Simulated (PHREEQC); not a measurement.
PHREEQC input (ion-association model, wateq4f.dat):

```
SOLUTION_SPECIES
  PO4-3 + 3H+ = H3PO4  # constants of phreeqc.dat
    -log_k 21.721
    -delta_h -10.1 kJ
SOLUTION 1
  temp 15
  units mmol/kgw
  pH 7 charge
  P 31.073
  Na 31
  K 0.146
END
```

Output:

```
Initial solution 1.

-----------------------------Solution composition------------------------------

	Elements           Molality       Moles

	K                 1.460e-04   1.460e-04
	Na                3.100e-02   3.100e-02
	P                 3.107e-02   3.107e-02

----------------------------Description of solution----------------------------

                                       pH  =   4.723      Charge balance
                                       pe  =   4.000
                        Activity of water  =   0.999
                 Ionic strength (mol/kgw)  =   3.132e-02
                       Mass of water (kg)  =   1.000e+00
                 Total alkalinity (eq/kg)  =   7.300e-05
                       Temperature (°C)  =  15.00
                  Electrical balance (eq)  =   1.507e-15
 Percent error, 100*(Cat-|An|)/(Cat+|An|)  =   0.00
                               Iterations  =  10
                                  Total H  = 1.110745e+02
                                  Total O  = 5.563051e+01

----------------------------Distribution of species----------------------------

                                               Log       Log       Log    mole V
   Species          Molality    Activity  Molality  Activity     Gamma  cm³/mol

   H+              2.163e-05   1.891e-05    -4.665    -4.723    -0.058      0.00
   OH-             2.822e-10   2.381e-10    -9.549    -9.623    -0.074     (0)
   H2O             5.551e+01   9.989e-01     1.744    -0.000     0.000     18.03
H(0)          5.574e-21
   H2              2.787e-21   2.807e-21   -20.555   -20.552     0.003     (0)
K             1.460e-04
   K+              1.460e-04   1.233e-04    -3.836    -3.909    -0.073     (0)
   KHPO4-          2.297e-08   1.966e-08    -7.639    -7.706    -0.068     (0)
Na            3.100e-02
   Na+             3.100e-02   2.640e-02    -1.509    -1.578    -0.070     (0)
   NaHPO4-         4.919e-06   4.209e-06    -5.308    -5.376    -0.068     (0)
O(0)          0.000e+00
   O2              0.000e+00   0.000e+00   -54.620   -54.617     0.003     (0)
P             3.107e-02
   H2PO4-          3.085e-02   2.640e-02    -1.511    -1.578    -0.068     (0)
   HPO4-2          1.542e-04   8.178e-05    -3.812    -4.087    -0.275     (0)
   H3PO4           6.451e-05   6.498e-05    -4.190    -4.187     0.003     (0)
   NaHPO4-         4.919e-06   4.209e-06    -5.308    -5.376    -0.068     (0)
   KHPO4-          2.297e-08   1.966e-08    -7.639    -7.706    -0.068     (0)
   PO4-3           6.605e-12   1.585e-12   -11.180   -11.800    -0.620     (0)

------------------------------Saturation indices-------------------------------

  Phase               SI** log IAP   log K(288 K,   1 atm)

  H2(g)           -17.45    -20.55   -3.11  H2
  H2O(g)           -1.78     -0.00    1.78  H2O
  O2(g)           -51.80    -54.62   -2.81  O2

**For a gas, SI = log10(fugacity). Fugacity = pressure * phi / 1 atm.
  For ideal gases, phi = 1.
```

No solid was allowed to form. Complexes and solids missing from the database can't appear. H3PO4, which wateq4f.dat lacks, is added to it with the constant of phreeqc.dat. Rows of some solids may be left out of the saturation table. The pe isn't typed and stays at its default of 4, so the indices of metals, sulfur and redox gases mean little. Solids whose constants lack an enthalpy keep their 25 °C log K in the table.
